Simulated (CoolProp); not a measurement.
A single-stage vapour-compression cycle with R1123: evaporating at 211.15 K (dew point), condensing at 242.15 K (bubble point), superheat 5 K, subcooling 0 K, compressor efficiency 0.8, no pressure losses. Each further row changes one setting.

The numbers come from the reference Helmholtz-energy equation of state, Akasaka 2020 in CoolProp.

```csv
case,cooling COP,pressure ratio,discharge temperature (K),refrigerating effect (kJ/kg),volumetric capacity (kJ/m³)
as stated,4.74,3.97,274.1,189,868
evaporating temperature 216.15 K,5.90,3.08,268.8,192,___
condensing temperature 237.15 K,___,___,265.7,196,899
subcooling 5 K,___,3.97,274.1,196,899
superheat 15 K,4.68,3.97,___,196,857
compressor efficiency 0.7,4.14,3.97,___,189,868
```

Question: Fill in the missing entries.

Answer: 
- evaporating temperature 216.15 K, volumetric capacity (kJ/m³): 1120
- condensing temperature 237.15 K, cooling COP: 5.78
- condensing temperature 237.15 K, pressure ratio: 3.27
- subcooling 5 K, cooling COP: 4.90
- superheat 15 K, discharge temperature (K): 284.8
- compressor efficiency 0.7, discharge temperature (K): 280.8
